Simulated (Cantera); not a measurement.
A Cantera script and its output.

```python
import numpy as np
import cantera as ct

gas = ct.Solution("gri30.yaml")


def delay(T, t_max=10):
    gas.TPX = T, 500000, {'C2H4': 1, 'O2': 3.9, 'N2': 14.6}
    reactor = ct.IdealGasReactor(gas, clone=False)
    net = ct.ReactorNet([reactor])
    net.rtol, net.atol = 1e-8, 1e-16
    while net.time < t_max:
        t_old, T_old = net.time, reactor.T
        net.step()
        if reactor.T > T + 400:  # ignition: a rise of 400 K
            return t_old + (T + 400 - T_old) / (reactor.T - T_old) * (net.time - t_old)
    return np.nan


taus = []
for T in [1200, 1275, 1350, 1425, 1500, 1575, 1650, 1725]:
    taus.append(delay(T))
    print(f"T0 = {T:6g} K   tau = {taus[-1]:.4e} s")
```

It prints:

```
T0 =   1200 K   tau = 7.1024e-04 s
T0 =   1275 K   tau = 1.2080e-04 s
T0 =   1350 K   tau = 3.0970e-05 s
T0 =   1425 K   tau = 1.4339e-05 s
T0 =   1500 K   tau = 8.6677e-06 s
T0 =   1575 K   tau = 5.9328e-06 s
T0 =   1650 K   tau = 4.3603e-06 s
T0 =   1725 K   tau = 3.3552e-06 s
```

Model: GRI-Mech 3.0 (53 species, 325 reactions), integrated in Cantera. GRI-Mech 3.0 was tuned for natural gas; its chemistry of ethylene as a main component is partial and can be far from experiment.
